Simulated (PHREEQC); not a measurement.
# Brackish or sea water: speciation

Synthetic water in mg/kgw, 20 °C, pH 7.09:

| constituent | mg/kgw |
|---|---|
| Na | 3380 |
| K | 116 |
| Ca | 299 |
| Mg | 360 |
| Cl | 5030 |
| S(6) as SO4 | 2520 |
| Alkalinity as HCO3 | 140 |
| Ba | 2.75 |
| Br | 6.23 |

Cl is adjusted to close the charge balance.
Valence states are taken as typed.

Equilibrium calculation in PHREEQC: Pitzer model, pitzer.dat.

No solid was allowed to form.

Task: Predict the specific conductance, density.

Result: specific conductance 16200 µS/cm; density 1.007 g/cm³.

Task: In which forms is C present?

Result: HCO3- 87 %, CO2 12 % of the C.

Examples of supersaturated solids here: Barite. Others may be too.
